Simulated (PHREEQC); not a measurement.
PHREEQC input (ion-association model, phreeqc.dat):

```
SOLUTION 1
  temp 25
  units mol/kgw
  pH 7 charge
  S(6) 0.0012
  Mg 0.2512
  C(4) 0.00092
  Na 0.00092
  Cl 0.5
END
```

Output:

```
Initial solution 1.

-----------------------------Solution composition------------------------------

	Elements           Molality       Moles

	C(4)              9.200e-04   9.200e-04
	Cl                5.000e-01   5.000e-01
	Mg                2.512e-01   2.512e-01
	Na                9.200e-04   9.200e-04
	S(6)              1.200e-03   1.200e-03

----------------------------Description of solution----------------------------

                                       pH  =   7.329      Charge balance
                                       pe  =   4.000
    Specific Conductance (µS/cm,  25°C)  = 37261
                        Density (g/cm³)  =   1.01658
                               Volume (L)  =   1.00732
                        Activity of water  =   0.987
                 Ionic strength (mol/kgw)  =   7.514e-01
                       Mass of water (kg)  =   1.000e+00
                 Total alkalinity (eq/kg)  =   9.200e-04
                       Total CO2 (mol/kg)  =   9.200e-04
                       Temperature (°C)  =  25.00
                  Electrical balance (eq)  =  -1.144e-14
 Percent error, 100*(Cat-|An|)/(Cat+|An|)  =  -0.00
                               Iterations  =   8
                                  Total H  = 1.110133e+02
                                  Total O  = 5.551376e+01

----------------------------Distribution of species----------------------------

                                               Log       Log       Log    mole V
   Species          Molality    Activity  Molality  Activity     Gamma  cm³/mol

   OH-             3.549e-07   2.132e-07    -6.450    -6.671    -0.221     -2.50
   H+              6.238e-08   4.687e-08    -7.205    -7.329    -0.124      0.00
   H2O             5.551e+01   9.872e-01     1.744    -0.006     0.000     18.07
C(4)          9.200e-04
   HCO3-           4.569e-04   3.059e-04    -3.340    -3.514    -0.174     27.20
   MgHCO3+         4.163e-04   2.586e-04    -3.381    -3.587    -0.207      5.83
   CO2             2.747e-05   3.266e-05    -4.561    -4.486     0.075     34.43
   MgCO3           1.775e-05   2.110e-05    -4.751    -4.676     0.075    -17.09
   CO3-2           1.523e-06   3.061e-07    -5.817    -6.514    -0.697     -1.76
   NaHCO3          9.575e-08   1.138e-07    -7.019    -6.944     0.075      1.80
   NaCO3-          4.993e-09   3.771e-09    -8.302    -8.424    -0.122      3.29
   (CO2)2          1.646e-11   1.957e-11   -10.783   -10.708     0.075     68.87
Cl            5.000e-01
   Cl-             5.000e-01   3.121e-01    -0.301    -0.506    -0.205     18.83
H(0)          2.617e-26
   H2              1.308e-26   1.555e-26   -25.883   -25.808     0.075     28.61
Mg            2.512e-01
   Mg+2            2.499e-01   7.226e-02    -0.602    -1.141    -0.539    -20.35
   MgSO4           8.547e-04   1.016e-03    -3.068    -2.993     0.075      5.84
   MgHCO3+         4.163e-04   2.586e-04    -3.381    -3.587    -0.207      5.83
   MgCO3           1.775e-05   2.110e-05    -4.751    -4.676     0.075    -17.09
   MgOH+           7.897e-06   5.526e-06    -5.103    -5.258    -0.155     (0)
Na            9.200e-04
   Na+             9.196e-04   6.618e-04    -3.036    -3.179    -0.143     -0.45
   NaSO4-          2.972e-07   1.990e-07    -6.527    -6.701    -0.174     21.66
   NaHCO3          9.575e-08   1.138e-07    -7.019    -6.944     0.075      1.80
   NaCO3-          4.993e-09   3.771e-09    -8.302    -8.424    -0.122      3.29
   NaOH            1.187e-20   1.411e-20   -19.926   -19.851     0.075     (0)
O(0)          0.000e+00
   O2              0.000e+00   0.000e+00   -40.850   -40.775     0.075     30.40
S(6)          1.200e-03
   MgSO4           8.547e-04   1.016e-03    -3.068    -2.993     0.075      5.84
   SO4-2           3.450e-04   5.999e-05    -3.462    -4.222    -0.760     17.67
   NaSO4-          2.972e-07   1.990e-07    -6.527    -6.701    -0.174     21.66
   HSO4-           3.619e-10   2.734e-10    -9.441    -9.563    -0.122     41.00

------------------------------Saturation indices-------------------------------

  Phase               SI** log IAP   log K(298 K,   1 atm)

  CO2(g)           -3.02     -4.49   -1.47  CO2
  H2(g)           -22.71    -25.81   -3.10  H2
  H2O(g)           -1.51     -0.01    1.50  H2O
  Halite           -5.25     -3.68    1.57  NaCl
  O2(g)           -37.88    -40.77   -2.89  O2

**For a gas, SI = log10(fugacity). Fugacity = pressure * phi / 1 atm.
  For ideal gases, phi = 1.
```

No solid was allowed to form. Ionic strength above about 0.7 mol/kgw puts this run outside the model's range. Species that the database lacks are ignored. Rows of some solids may be left out of the saturation table. The pe isn't typed and stays at its default of 4, so the indices of metals, sulfur and redox gases mean little.
